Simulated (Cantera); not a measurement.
Feed: 1 mol SiC, 0.13 mol CO2, 470 mol N2, held at 2000 K.

Method: chemical equilibrium by Gibbs-energy minimisation in Cantera with the NASA 1993 tables (ideal gas, pure condensed phases). Candidate condensed phases: C, Si, SiC, SiO2, Si2N2O, Si3N4; 34 gas species. The tables' values for SiN are old estimates; treat these amounts as uncertain. Kinetics and transport are ignored.

Question: At 0.000420 bar, list the 5 most abundant gas species with their mole fractions, and the condensed phases.

Answer: N2 0.997, Si 0.00199, CO 0.000550, SiC2 8.23e-5, CN 2.75e-5. Condensed: C(graphite).
